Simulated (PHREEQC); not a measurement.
HCl is added in steps, without added water, to 1 kg of water holding 0.005 mol CdCl2, 0.0034 mol CaCl2 and 0.17 mol NaF, at 25 °C. O2 is buffered at 0.21 atm. No CO2 enters from the air. Only these solids could form: Fluorite, Portlandite, Cd(OH)2, CdOHCl, Halite, CdF2.

Base run: PHREEQC, ion-association model, wateq4f.dat. Each further column changes one thing. The table gives pH.

```
HCl added (mol)  base  CdCl2 from 0.005 to 0.025 mol/kgw  NaF replaced by NaNO3 at the same molality  0.089 mol/kgw H2SO4 added  no solid may form
---------------  ----  ---------------------------------  ------------------------------------------  -------------------------  -----------------
0                7.40                               6.93                                        6.18                       2.04               7.41
0.0175           4.10                               4.07                                        1.86                       1.86               4.12
0.02917          3.82                               3.80                                        1.64                       1.76               3.85
0.04667          3.54                               3.52                                        1.43                       1.62               3.56
0.06417          3.31                               3.30                                        1.30                       1.49               3.34
0.07583          3.18                               3.16                                        1.22                       1.42               3.21
0.09333          2.98                               2.97                                        1.14                       1.33               3.02
0.1108           2.78                               2.77                                        1.06                       1.24               2.83
0.1225           2.63                               2.62                                        1.02                       1.19               2.69
0.14             2.38                               2.37                                        0.96                       1.12               2.46
```

wateq4f.dat counts part of the HF as a dimer, H2F2, which phreeqc.dat doesn't know; its constant is uncertain.  In at least one series the solution becomes supersaturated in solids that the run did not let form, among them Fluorite. Solids allowed in the column 'NaF replaced by NaNO3 at the same molality': Portlandite, Cd(OH)2, CdOHCl, Halite. Solids allowed in the column '0.089 mol/kgw H2SO4 added': Gypsum, Fluorite, Portlandite, Cd(OH)2, CdOHCl, Halite, Mirabilite, CdF2.
